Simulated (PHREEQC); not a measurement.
Solution (25 °C): 0.16 mol/kgw FeCl3, 0.14 mol/kgw CaCl2 and 0.0033 mol/kgw NaF. Closed to the air; pH follows from the charge balance.

The numbers come from PHREEQC with the ion-association model, phreeqc.dat.

Q: Give the saturation index SI = log(IAP/K) of Goethite (FeOOH), Fluorite (CaF2), Hematite (Fe2O3), Halite (NaCl), Fe(OH)3(a) (Fe(OH)3), before anything precipitates. Which could form?

A: Goethite +4.41; Fluorite -4.03; Hematite +10.83; Halite -4.63; Fe(OH)3(a) -1.49. Supersaturated: Goethite, Hematite. (pH 2.09.)

Caution: at this ionic strength the ion-association model is outside its range; a Pitzer model would be the better tool where its parameters exist. Fluoro complexes past AlF4- and FeF3 are missing from the database.

A positive SI says that a solid can form, not how fast.
